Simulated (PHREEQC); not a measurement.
Part of a PHREEQC output (ion-association model, wateq4f.dat) (species under 1e-09 mol/kgw left out):

```
Initial solution 1.

-----------------------------Solution composition------------------------------

	Elements           Molality       Moles

	Cl                2.200e-01   2.200e-01
	K                 1.200e-01   1.200e-01
	Na                3.040e-01   3.040e-01
	P                 1.620e-01   1.620e-01

----------------------------Description of solution----------------------------

                                       pH  =   6.199      Charge balance
                                       pe  =   4.000
                        Activity of water  =   0.986
                 Ionic strength (mol/kgw)  =   4.530e-01
                       Mass of water (kg)  =   1.000e+00
                 Total alkalinity (eq/kg)  =   4.200e-02
                       Temperature (°C)  =  20.00
                  Electrical balance (eq)  =   6.430e-16
 Percent error, 100*(Cat-|An|)/(Cat+|An|)  =   0.00
                               Iterations  =   9
                                  Total H  = 1.112944e+02
                                  Total O  = 5.615422e+01

----------------------------Distribution of species----------------------------

                                               Log       Log       Log    mole V
   Species          Molality    Activity  Molality  Activity     Gamma  cm³/mol

   H+              8.230e-07   6.330e-07    -6.085    -6.199    -0.114      0.00
   OH-             1.647e-08   1.058e-08    -7.783    -7.976    -0.192     (0)
   H2O             5.551e+01   9.864e-01     1.744    -0.006     0.000     18.05
Cl            2.200e-01
   Cl-             2.200e-01   1.436e-01    -0.658    -0.843    -0.185     (0)
K             1.200e-01
   K+              1.183e-01   7.720e-02    -0.927    -1.112    -0.185     (0)
   KHPO4-          1.722e-03   1.204e-03    -2.764    -2.919    -0.155     (0)
Na            3.040e-01
   Na+             2.992e-01   2.134e-01    -0.524    -0.671    -0.147     (0)
   NaHPO4-         4.759e-03   3.328e-03    -2.322    -2.478    -0.155     (0)
P             1.620e-01
   H2PO4-          1.200e-01   8.390e-02    -0.921    -1.076    -0.155     (0)
   HPO4-2          3.553e-02   7.999e-03    -1.449    -2.097    -0.648     (0)
   NaHPO4-         4.759e-03   3.328e-03    -2.322    -2.478    -0.155     (0)
   KHPO4-          1.722e-03   1.204e-03    -2.764    -2.919    -0.155     (0)
   H3PO4           6.630e-06   7.359e-06    -5.178    -5.133     0.045     (0)
   PO4-3           1.474e-07   5.146e-09    -6.832    -8.288    -1.457     (0)

------------------------------Saturation indices-------------------------------

  Phase               SI** log IAP   log K(293 K,   1 atm)

  H2(g)           -20.40    -23.53   -3.13  H2
  H2O(g)           -1.65     -0.01    1.64  H2O
  Halite           -3.08     -1.51    1.57  NaCl
  O2(g)           -44.13    -46.98   -2.85  O2

**For a gas, SI = log10(fugacity). Fugacity = pressure * phi / 1 atm.
  For ideal gases, phi = 1.
```

Problem. What share of the K does its main species hold, and what mean charge does dissolved K carry?

Solution. K+ holds 99 % of the K; over all its species the charge per K is 0.97.

Precipitation was switched off in this run. Species that the database lacks are ignored. H3PO4, which wateq4f.dat lacks, is added to it with the constant of phreeqc.dat. Rows of some solids may be left out of the saturation table. The pe isn't typed and stays at its default of 4, so the indices of metals, sulfur and redox gases mean little.
